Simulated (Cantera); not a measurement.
# Thermodynamics of silicon oxide and oxynitride deposition, feed SiH4 + H2O

A closed system holds: 1 mol SiH4, a varied amount of H2O, held at 21.0 Pa.

Method: chemical equilibrium by Gibbs-energy minimisation in Cantera with the NASA 1993 tables (ideal gas, pure condensed phases). Candidate condensed phases: H2O, Si, SiO2; 18 gas species. Mutual solubility and eutectic melting of coexisting phases are not modelled. The tables hold silica as quartz up to 1696 K and as liquid above; real silica turns to tridymite and cristobalite and melts near 1996 K. Kinetics and transport are ignored.

Stable condensed phases:

```
T in °C \ n(H2O) in mol
         0.87  1.1  1.5    2  2.7  3.5  4.7  6.2  8.3   11
   1675     A    A    A    A    A    A    B    B    B    B
   1575     C    A    B    B    B    B    B    B    B    B
   1475     C    B    B    B    B    B    B    B    B    B
   1375     C    B    B    B    B    B    B    B    B    B
   1275     C    B    B    B    B    B    B    B    B    B
   1175     C    B    B    B    B    B    B    B    B    B
   1075     D    D    D    B    B    B    B    B    B    B
    975     D    D    D    B    B    B    B    B    B    B
    875     D    D    D    B    B    B    B    B    B    B
    775     D    D    D    B    B    B    B    B    B    B
    675     D    D    D    B    B    B    B    B    B    B
    575     D    D    D    B    B    B    B    B    B    B
    475     D    D    D    B    B    B    B    B    B    B
```

A: gas only; B: SiO2; C: Si; D: Si + SiO2.
